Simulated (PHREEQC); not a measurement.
PHREEQC input (ion-association model, phreeqc.dat):

```
SOLUTION 1
  temp 25
  units mmol/kgw
  pH 7 charge
  F 1.687
  K 0.087
  Si 0.49
  S(6) 0.38
END
```

Output (species under 1e-12 mol/kgw left out):

```
Initial solution 1.

-----------------------------Solution composition------------------------------

	Elements           Molality       Moles

	F                 1.687e-03   1.687e-03
	K                 8.700e-05   8.700e-05
	S(6)              3.800e-04   3.800e-04
	Si                4.900e-04   4.900e-04

----------------------------Description of solution----------------------------

                                       pH  =   2.921      Charge balance
                                       pe  =   4.000
    Specific Conductance (µS/cm,  25°C)  = 513
                        Density (g/cm³)  =   0.99712
                               Volume (L)  =   1.00301
                        Activity of water  =   1.000
                 Ionic strength (mol/kgw)  =   1.718e-03
                       Mass of water (kg)  =   1.000e+00
                 Total alkalinity (eq/kg)  =  -2.360e-03
                       Temperature (°C)  =  25.00
                  Electrical balance (eq)  =   1.593e-14
 Percent error, 100*(Cat-|An|)/(Cat+|An|)  =   0.00
                               Iterations  =  11
                                  Total H  = 1.110165e+02
                                  Total O  = 5.550956e+01

----------------------------Distribution of species----------------------------

                                               Log       Log       Log    mole V
   Species          Molality    Activity  Molality  Activity     Gamma  cm³/mol

   H+              1.252e-03   1.199e-03    -2.902    -2.921    -0.019      0.00
   OH-             8.841e-12   8.439e-12   -11.054   -11.074    -0.020     -4.10
   H2O             5.551e+01   9.999e-01     1.744    -0.000     0.000     18.07
F             1.687e-03
   HF              9.349e-04   9.353e-04    -3.029    -3.029     0.000     12.50
   F-              5.447e-04   5.200e-04    -3.264    -3.284    -0.020     -1.31
   SiF6-2          3.390e-05   2.825e-05    -4.470    -4.549    -0.079     42.61
   HF2-            1.954e-06   1.866e-06    -5.709    -5.729    -0.020     22.07
K             8.700e-05
   K+              8.682e-05   8.289e-05    -4.061    -4.082    -0.020      9.02
   KSO4-           1.751e-07   1.673e-07    -6.757    -6.777    -0.020     34.11
S(6)          3.800e-04
   SO4-2           3.447e-04   2.873e-04    -3.462    -3.542    -0.079     14.55
   HSO4-           3.508e-05   3.349e-05    -4.455    -4.475    -0.020     40.29
   KSO4-           1.751e-07   1.673e-07    -6.757    -6.777    -0.020     34.11
Si            4.900e-04
   H4SiO4          4.561e-04   4.563e-04    -3.341    -3.341     0.000     52.08
   SiF6-2          3.390e-05   2.825e-05    -4.470    -4.549    -0.079     42.61
   H3SiO4-         5.875e-11   5.610e-11   -10.231   -10.251    -0.020     27.98

------------------------------Saturation indices-------------------------------

  Phase               SI** log IAP   log K(298 K,   1 atm)

  Chalcedony        0.21     -3.34   -3.55  SiO2
  H2(g)           -13.89    -16.99   -3.10  H2
  H2O(g)           -1.50     -0.00    1.50  H2O
  O2(g)           -55.50    -58.40   -2.89  O2
  Quartz            0.64     -3.34   -3.98  SiO2
  SiO2(a)          -0.63     -3.34   -2.71  SiO2

**For a gas, SI = log10(fugacity). Fugacity = pressure * phi / 1 atm.
  For ideal gases, phi = 1.
```

No solid was allowed to form. Examples of supersaturated solids here: Quartz (slow to form), Chalcedony (slow to form). Others may be too. Species that the database lacks are ignored. SiF6-2 is the database's only silicon fluoride. Rows of some solids may be left out of the saturation table. The pe isn't typed and stays at its default of 4, so the indices of metals, sulfur and redox gases mean little. The printed conductance leaves out ions that have no diffusion coefficient in the database.
